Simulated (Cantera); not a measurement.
# Adiabatic ignition

An adiabatic, constant-pressure homogeneous reactor starts with 4.88 % CH₄, 2.39 % CO, 11.2 % O₂, 79.1 % N₂, 2.44 % CO₂, equivalence ratio 0.98, at 1775 K and 1.00 bar.

Computed with Cantera and GRI-Mech 3.0 (53 species, 325 reactions).

```csv
t (s),T (K),x CH₄,x CO,x O₂,x OH,x CH₂O,x H₂O₂,x CH₃
2.00e-6,1775,0.0488,0.0239,0.112,4.98e-7,6.26e-8,4.45e-9,7.02e-6
7.96e-6,1775,0.0488,0.0239,0.112,7.77e-7,1.39e-6,2.16e-8,3.50e-5
3.17e-5,1775,0.0486,0.0239,0.112,1.97e-6,2.89e-5,6.15e-8,0.000175
0.000126,1781,0.0450,0.0243,0.110,2.88e-5,0.000815,5.46e-7,0.00144
0.000502,2451,<1e-12,0.0390,0.0221,0.0117,1.03e-10,7.42e-8,<1e-12
0.00200,2591,<1e-12,0.0306,0.0169,0.00946,7.41e-11,9.24e-8,<1e-12
0.00796,2587,<1e-12,0.0306,0.0154,0.00902,7.52e-11,8.83e-8,<1e-12
0.0317,2584,<1e-12,0.0307,0.0148,0.00885,7.60e-11,8.61e-8,<1e-12
0.126,2584,<1e-12,0.0307,0.0147,0.00885,7.60e-11,8.61e-8,<1e-12
0.502,2584,<1e-12,0.0307,0.0147,0.00885,7.60e-11,8.61e-8,<1e-12
2.00,2584,<1e-12,0.0307,0.0147,0.00885,7.60e-11,8.61e-8,<1e-12
```
x: mole fraction; the columns are a selection and need not sum to one.

time of steepest temperature rise: 0.200 ms
temperature at 2.00 s: 2584 K
equilibrium temperature: 2584 K
x(CH₄) at 2.00 s: <1e-12 (gas-phase equilibrium <1e-12)
x(CO) at 2.00 s: 0.0307 (gas-phase equilibrium 0.0307)
x(O₂) at 2.00 s: 0.0147 (gas-phase equilibrium 0.0147)
